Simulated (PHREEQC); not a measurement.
PHREEQC input (ion-association model, wateq4f.dat):

```
SOLUTION_SPECIES
  PO4-3 + 3H+ = H3PO4  # constants of phreeqc.dat
    -log_k 21.721
    -delta_h -10.1 kJ
SOLUTION 1
  temp 25
  units mol/kgw
  pH 7 charge
  F 0.0174
  N(-3) 0.0081
  Si 0.0002
  P 0.0012
END
```

Output (species under 1e-10 mol/kgw left out):

```
Initial solution 1.

-----------------------------Solution composition------------------------------

	Elements           Molality       Moles

	F                 1.740e-02   1.740e-02
	N(-3)             8.100e-03   8.100e-03
	P                 1.200e-03   1.200e-03
	Si                2.000e-04   2.000e-04

----------------------------Description of solution----------------------------

                                       pH  =   3.085      Charge balance
                                       pe  =   4.000
                        Activity of water  =   1.000
                 Ionic strength (mol/kgw)  =   9.199e-03
                       Mass of water (kg)  =   1.000e+00
                 Total alkalinity (eq/kg)  =  -1.050e-02
                       Temperature (°C)  =  25.00
                  Electrical balance (eq)  =  -6.067e-15
 Percent error, 100*(Cat-|An|)/(Cat+|An|)  =  -0.00
                               Iterations  =  14
                                  Total H  = 1.110569e+02
                                  Total O  = 5.551102e+01

----------------------------Distribution of species----------------------------

                                               Log       Log       Log    mole V
   Species          Molality    Activity  Molality  Activity     Gamma  cm³/mol

   H+              8.984e-04   8.230e-04    -3.047    -3.085    -0.038      0.00
   H2O             5.551e+01   9.996e-01     1.744    -0.000     0.000     18.07
F             1.740e-02
   HF              8.112e-03   8.129e-03    -2.091    -2.090     0.001     (0)
   F-              7.290e-03   6.586e-03    -2.137    -2.181    -0.044     (0)
   HF2-            2.274e-04   2.054e-04    -3.643    -3.687    -0.044     (0)
   SiF6-2          2.000e-04   1.355e-04    -3.699    -3.868    -0.169     (0)
   H2F2            1.718e-04   1.722e-04    -3.765    -3.764     0.001     (0)
N(-3)         8.100e-03
   NH4+            8.100e-03   7.333e-03    -2.092    -2.135    -0.043     (0)
   NH3             5.078e-09   5.078e-09    -8.294    -8.294     0.000     (0)
P             1.200e-03
   H2PO4-          1.081e-03   9.819e-04    -2.966    -3.008    -0.042     (0)
   H3PO4           1.187e-04   1.190e-04    -3.925    -3.925     0.001     (0)
   HPO4-2          1.093e-07   7.408e-08    -6.961    -7.130    -0.169     (0)
Si            2.000e-04
   SiF6-2          2.000e-04   1.355e-04    -3.699    -3.868    -0.169     (0)
   H4SiO4          2.382e-09   2.387e-09    -8.623    -8.622     0.001     (0)

------------------------------Saturation indices-------------------------------

  Phase               SI** log IAP   log K(298 K,   1 atm)

  Chalcedony       -5.07     -8.62   -3.55  SiO2
  Cristobalite     -5.03     -8.62   -3.59  SiO2
  H2(g)           -14.17    -17.32   -3.15  H2
  H2O(g)           -1.51     -0.00    1.51  H2O
  NH3(g)          -10.06     -8.29    1.77  NH3
  O2(g)           -54.85    -57.74   -2.89  O2
  Quartz           -4.64     -8.62   -3.98  SiO2
  Silicagel        -5.60     -8.62   -3.02  SiO2
  SiO2(a)          -5.91     -8.62   -2.71  SiO2

**For a gas, SI = log10(fugacity). Fugacity = pressure * phi / 1 atm.
  For ideal gases, phi = 1.
```

This is a speciation only: nothing precipitates in the calculation. H3PO4, which wateq4f.dat lacks, is added to it with the constant of phreeqc.dat. SiF6-2 is the database's only silicon fluoride. Rows of some solids may be left out of the saturation table. The pe isn't typed and stays at its default of 4, so the indices of metals, sulfur and redox gases mean little.
